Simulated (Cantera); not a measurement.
A perfectly stirred reactor is fed with CH4 : C2H6 : C3H8 : O2 : N2 = 1 : 0.06 : 1.5 : 6.94 : 54.1 (molar parts), at 1.01 bar; it is adiabatic with a 473 K inlet, and is followed from long to short residence time, starting on the burning branch (τ in s: 0.4, 0.15, 0.059, 0.023, 0.0089, 0.0034, 0.0013, 0.00051, 0.0002, 7.7e-05, 3e-05, 1.2e-05, 4.5e-06).

Computed with Cantera and GRI-Mech 3.0 (53 species, 325 reactions). GRI-Mech 3.0 was tuned for natural gas; its chemistry of propane as a main component is partial and can be far from experiment.

One state of this run: T (K) = 1530; x CH4 = 0.00213; x C2H6 = 3.54e-5; x C3H8 = 1.98e-5; x H2O2 = 1.37e-8; x HCN = 6.16e-6; x HO2 = 7.95e-7; x CH2O = 1.41e-5. x: mole fraction; the columns are a selection and need not sum to one.

Q: Which value of τ (s) does it belong to?
A. 0.15
B. 0.0089
C. 0.023
D. 0.059

A: D, 0.059
